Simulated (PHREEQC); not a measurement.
PHREEQC input (ion-association model, wateq4f.dat):

```
SOLUTION 1
  temp 25
  units mol/kgw
  pH 7 charge
  B 0.31
  Na 0.00011
  C(4) 1 CO2(g) -2
END
```

Output:

```
Initial solution 1.

-----------------------------Solution composition------------------------------

	Elements           Molality       Moles

	B                 3.100e-01   3.100e-01
	C(4)              3.922e-04   3.922e-04  Equilibrium with CO2(g)
	Na                1.100e-04   1.100e-04

----------------------------Description of solution----------------------------

                                       pH  =   5.530      Charge balance
                                       pe  =   4.000
                        Activity of water  =   0.995
                 Ionic strength (mol/kgw)  =   1.130e-04
                       Mass of water (kg)  =   1.000e+00
                 Total alkalinity (eq/kg)  =   1.100e-04
                       Total CO2 (mol/kg)  =   3.922e-04
                       Temperature (°C)  =  25.00
                  Electrical balance (eq)  =  -3.522e-14
 Percent error, 100*(Cat-|An|)/(Cat+|An|)  =  -0.00
                               Iterations  =  17
                                  Total H  = 1.119424e+02
                                  Total O  = 5.643705e+01

----------------------------Distribution of species----------------------------

                                               Log       Log       Log    mole V
   Species          Molality    Activity  Molality  Activity     Gamma  cm³/mol

   H+              2.984e-06   2.948e-06    -5.525    -5.530    -0.005      0.00
   OH-             3.420e-09   3.378e-09    -8.466    -8.471    -0.005     (0)
   H2O             5.551e+01   9.947e-01     1.744    -0.002     0.000     18.07
B             3.100e-01
   H3BO3           3.099e-01   3.099e-01    -0.509    -0.509     0.000     (0)
   H2BO3-          6.125e-05   6.050e-05    -4.213    -4.218    -0.005     (0)
C(4)          3.922e-04
   CO2             3.404e-04   3.405e-04    -3.468    -3.468     0.000     (0)
   HCO3-           5.172e-05   5.109e-05    -4.286    -4.292    -0.005     (0)
   NaHCO3          3.122e-09   3.122e-09    -8.506    -8.506     0.000     (0)
   CO3-2           8.536e-10   8.128e-10    -9.069    -9.090    -0.021     (0)
   NaCO3-          1.665e-12   1.644e-12   -11.779   -11.784    -0.005     (0)
H(0)          1.231e-22
   H2              6.153e-23   6.153e-23   -22.211   -22.211     0.000     (0)
Na            1.100e-04
   Na+             1.100e-04   1.087e-04    -3.959    -3.964    -0.005     (0)
   NaHCO3          3.122e-09   3.122e-09    -8.506    -8.506     0.000     (0)
   NaCO3-          1.665e-12   1.644e-12   -11.779   -11.784    -0.005     (0)
O(0)          0.000e+00
   O2              0.000e+00   0.000e+00   -47.963   -47.963     0.000     (0)

------------------------------Saturation indices-------------------------------

  Phase               SI** log IAP   log K(298 K,   1 atm)

  CO2(g)           -2.00     -3.47   -1.47  CO2
  H2(g)           -19.06    -22.21   -3.15  H2
  H2O(g)           -1.51     -0.00    1.51  H2O
  Nahcolite        -7.71     -8.26   -0.55  NaHCO3
  Natron          -15.73    -17.04   -1.31  Na2CO3:10H2O
  O2(g)           -45.07    -47.96   -2.89  O2
  Thermonatrite   -17.15    -17.02    0.12  Na2CO3:H2O
  Trona           -24.48    -25.28   -0.80  NaHCO3:Na2CO3:2H2O

**For a gas, SI = log10(fugacity). Fugacity = pressure * phi / 1 atm.
  For ideal gases, phi = 1.
```

This is a speciation only: nothing precipitates in the calculation. Complexes and solids missing from the database can't appear. Rows of some solids may be left out of the saturation table. The pe isn't typed and stays at its default of 4, so the indices of metals, sulfur and redox gases mean little.
